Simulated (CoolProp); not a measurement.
The fluid at 298.15 K and 0.681 MPa is throttled through a valve to 0.167 MPa with no heat exchange. The same conditions are run with several fluids, on thermodynamics alone (safety and materials aside).

The numbers come from the reference Helmholtz-energy equation of state of each fluid (nitrogen: Span 2000; CHF3 (R23): Penoncello 2003; ethane: Bücker 2006; R13: Platzer 1990; oxygen: Schmidt 1985) in CoolProp. The equations of Platzer and Polt are older, rougher fits.

```
fluid       temperature change (K)  final density (kg/m³)
----------  ----------------------  ---------------------
nitrogen                         …                      …
CHF3 (R23)                       …                      …
ethane                        -5.9                      …
R13                              …                      …
oxygen                        -1.4                      …
```

### Question
Fill in the missing entries.

### Answer

- nitrogen, temperature change (K): -1.1
- nitrogen, final density (kg/m³): 1.89
- CHF3 (R23), temperature change (K): -6.8
- CHF3 (R23), final density (kg/m³): 4.89
- ethane, final density (kg/m³): 2.09
- R13, temperature change (K): -6.1
- R13, final density (kg/m³): 7.30
- oxygen, final density (kg/m³): 2.17
